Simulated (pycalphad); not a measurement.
An equivalent pycalphad script:

```python
from pycalphad import Database, equilibrium, calculate, variables as v
import numpy as np
db = Database('COST507.tdb')
comps = ['SI', 'AL', 'C', 'VA']
phases = ['AL4C3', 'AL4SIC4', 'AL8SIC7', 'CSI', 'DIAMOND_A4', 'FCC_A1', 'GRAPHITE', 'LIQUID']
eq = equilibrium(db, comps, phases, {v.X('AL'): 0.864, v.X('C'): 0.0025, v.T: np.arange(3050, 499, -75), v.P: 101325, v.N: 1}, output=['HM', 'SM'])
```

CALPHAD calculation (pycalphad, COST 507 light-alloy database (1999)), 1 atm. No gas phase is included, though pure Al would boil below 3050 K. These are 1990s assessments: newer ones move some temperatures and phases. Phase fractions are per mole of atoms.

Results at three of the temperatures:

```
T = 2375.00 K, P = 101325 Pa, N = 1 mol of atoms
G = -170659 J/mol, H = 77509 J/mol, S = 104.49 J/(mol K)  (SER reference)
chemical potentials (J/mol): Si -184788, Al -168531, C -151629
phase             fraction      x(Si)      x(Al)       x(C)
LIQUID              1.0000     0.1335     0.8640     0.0025
```

```
T = 950.00 K, P = 101325 Pa, N = 1 mol of atoms
G = -39298 J/mol, H = 32537 J/mol, S = 75.62 J/(mol K)  (SER reference)
chemical potentials (J/mol): Si -31770, Al -40364, C -72691
phase             fraction      x(Si)      x(Al)       x(C)
LIQUID              0.9944     0.1336     0.8664   6.34e-10
AL4SIC4             0.0056     0.1111     0.4444     0.4444
```

```
T = 575.00 K, P = 101325 Pa, N = 1 mol of atoms
G = -18200 J/mol, H = 6932 J/mol, S = 43.71 J/(mol K)  (SER reference)
chemical potentials (J/mol): Si -12999, Al -18844, C -73330
phase             fraction      x(Si)      x(Al)       x(C)
FCC_A1              0.8617    0.00059     0.9994      1e-14
DIAMOND_A4          0.1326     1.0000   4.26e-10      1e-14
AL8SIC7             0.0057     0.0625     0.5000     0.4375
```

Changes of the phase set, refined by bisection:

| T (K) | phases above | phases below |
|---|---|---|
| 1785.8 | LIQUID | AL4C3 + LIQUID |
| 1756.7 | AL4C3 + LIQUID | AL4C3 + AL8SIC7 + LIQUID |
| 1756.3 | AL4C3 + AL8SIC7 + LIQUID | AL8SIC7 + LIQUID |
| 1373.4 | AL8SIC7 + LIQUID | AL4SIC4 + AL8SIC7 + LIQUID |
| 1371.0 | AL4SIC4 + AL8SIC7 + LIQUID | AL4SIC4 + LIQUID |
| 871.3 | AL4SIC4 + LIQUID | AL4SIC4 + DIAMOND_A4 + LIQUID |
| 850.1 | AL4SIC4 + DIAMOND_A4 + LIQUID | AL4SIC4 + DIAMOND_A4 + FCC_A1 |
| 698 ± 1 | AL4SIC4 + DIAMOND_A4 + FCC_A1 | AL8SIC7 + DIAMOND_A4 + FCC_A1 |

Database names, with the compositions (at.%) that they take in these runs: AL4C3: Al 56 C 43 Si 1; AL8SIC7: Al 50 C 44 Si 6; AL4SIC4: Al 44 C 44 Si 11. FCC_A1 is fcc; DIAMOND_A4 is diamond (Si).
